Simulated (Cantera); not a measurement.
What does this Cantera script print?

```python
import numpy as np
import cantera as ct

gas_names = [...]  # 87 gases of nasa_gas.yaml made of C, H, Si
cond_names = """
    C(gr) C6H6(L) C7H8(L) C8H18(L),n-octa Si(cr) Si(L) SiC(b)
""".split()


# ... load() reads the species with a 1 bar reference pressure and builds the phases ...
atoms = {
    'CH3SiH3': {'C': 1, 'H': 6, 'Si': 1},
    'C2H4': {'C': 2, 'H': 4},
    'H2': {'H': 2},
}
top_T = {'C(gr)': 4500, 'SiC(b)': 3050}  # K; cautious upper limits of use, not melting points


# ... equilibrate(T, P, feed) seeds the gas with the atoms and calls Mixture.equilibrate('TP', solver="vcs", rtol=1e-11, max_steps=5000) ...
results = []
feed = {'CH3SiH3': 1, 'C2H4': 0.41, 'H2': 5.6}  # mol
for P in [100, 270, 720, 1900, 5200, 14000, 37000, 100000]:
    for T in [1750, 1850, 1950, 2050, 2150, 2250, 2350, 2450, 2550]:
        mix = equilibrate(T, P, feed)
        results.append((T, P, feed, dict(zip(mix.species_names, mix.species_moles))))

for T, P, feed, n in results:
    print(f"{T:7g} {P:10.4g}  " + (" + ".join(c for c in cond_names if n.get(c, 0) > 1e-12) or "gas only"))
```

It prints:

```
   1750        100  C(gr) + SiC(b)
   1850        100  C(gr) + SiC(b)
   1950        100  C(gr) + SiC(b)
   2050        100  C(gr) + SiC(b)
   2150        100  C(gr) + SiC(b)
   2250        100  C(gr)
   2350        100  C(gr)
   2450        100  C(gr)
   2550        100  C(gr)
   1750        270  C(gr) + SiC(b)
   1850        270  C(gr) + SiC(b)
   1950        270  C(gr) + SiC(b)
   2050        270  C(gr) + SiC(b)
   2150        270  C(gr) + SiC(b)
   2250        270  C(gr) + SiC(b)
   2350        270  C(gr)
   2450        270  C(gr)
   2550        270  C(gr)
   1750        720  C(gr) + SiC(b)
   1850        720  C(gr) + SiC(b)
   1950        720  C(gr) + SiC(b)
   2050        720  C(gr) + SiC(b)
   2150        720  C(gr) + SiC(b)
   2250        720  C(gr) + SiC(b)
   2350        720  C(gr) + SiC(b)
   2450        720  C(gr)
   2550        720  C(gr)
   1750       1900  C(gr) + SiC(b)
   1850       1900  C(gr) + SiC(b)
   1950       1900  C(gr) + SiC(b)
   2050       1900  C(gr) + SiC(b)
   2150       1900  C(gr) + SiC(b)
   2250       1900  C(gr) + SiC(b)
   2350       1900  C(gr) + SiC(b)
   2450       1900  C(gr) + SiC(b)
   2550       1900  C(gr)
   1750       5200  C(gr) + SiC(b)
   1850       5200  C(gr) + SiC(b)
   1950       5200  C(gr) + SiC(b)
   2050       5200  C(gr) + SiC(b)
   2150       5200  C(gr) + SiC(b)
   2250       5200  C(gr) + SiC(b)
   2350       5200  C(gr) + SiC(b)
   2450       5200  C(gr) + SiC(b)
   2550       5200  C(gr) + SiC(b)
   1750    1.4e+04  C(gr) + SiC(b)
   1850    1.4e+04  C(gr) + SiC(b)
   1950    1.4e+04  C(gr) + SiC(b)
   2050    1.4e+04  C(gr) + SiC(b)
   2150    1.4e+04  C(gr) + SiC(b)
   2250    1.4e+04  C(gr) + SiC(b)
   2350    1.4e+04  C(gr) + SiC(b)
   2450    1.4e+04  C(gr) + SiC(b)
   2550    1.4e+04  C(gr) + SiC(b)
   1750    3.7e+04  C(gr) + SiC(b)
   1850    3.7e+04  C(gr) + SiC(b)
   1950    3.7e+04  C(gr) + SiC(b)
   2050    3.7e+04  C(gr) + SiC(b)
   2150    3.7e+04  C(gr) + SiC(b)
   2250    3.7e+04  C(gr) + SiC(b)
   2350    3.7e+04  C(gr) + SiC(b)
   2450    3.7e+04  C(gr) + SiC(b)
   2550    3.7e+04  C(gr) + SiC(b)
   1750      1e+05  C(gr) + SiC(b)
   1850      1e+05  C(gr) + SiC(b)
   1950      1e+05  C(gr) + SiC(b)
   2050      1e+05  C(gr) + SiC(b)
   2150      1e+05  C(gr) + SiC(b)
   2250      1e+05  C(gr) + SiC(b)
   2350      1e+05  C(gr) + SiC(b)
   2450      1e+05  C(gr) + SiC(b)
   2550      1e+05  C(gr) + SiC(b)
```

Method: chemical equilibrium by Gibbs-energy minimisation in Cantera with the NASA 1993 tables (ideal gas, pure condensed phases). The feed counts by its element totals alone.
